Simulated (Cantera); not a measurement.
## Oxide etching and cleaning by halides: Fe₂O₃ + HCl

A closed system holds: 1 mol Fe₂O₃, a varied amount of HCl, at 6.30 Pa.

Cantera equilibrium calculation (NASA polynomials, part measured and part estimated; ideal gas, pure solids and liquids). Candidate condensed phases: Fe, FeCl₂, FeCl₃, FeO, Fe(OH)₂, Fe(OH)₃, Fe₂O₃, Fe₃O₄, H₂O; 22 gas species. Mutual solubility and eutectic melting of coexisting phases are not modelled. Rates play no part.

Problem. Map the stable condensed phases over T = 1125, 1175, 1225, 1275, 1325, 1375, 1425, 1475, 1525 K and n(HCl) in mol = 1.6, 2.9, 5.4, 10, 18, 34, 63.

Solution. 
```
T in K \ n(HCl) in mol
         1.6 2.9 5.4  10  18  34  63
   1525    A   A   A   A   B   B   B
   1475    A   A   A   A   B   B   B
   1425    A   A   A   A   B   B   B
   1375    A   A   A   A   B   B   B
   1325    A   A   A   A   B   B   B
   1275    A   A   A   A   A   B   B
   1225    C   C   C   C   A   B   B
   1175    D   D   D   D   D   D   B
   1125    D   D   D   D   D   D   B
```
A: Fe₃O₄; B: gas only; C: Fe₂O₃ + Fe₃O₄; D: Fe₂O₃.
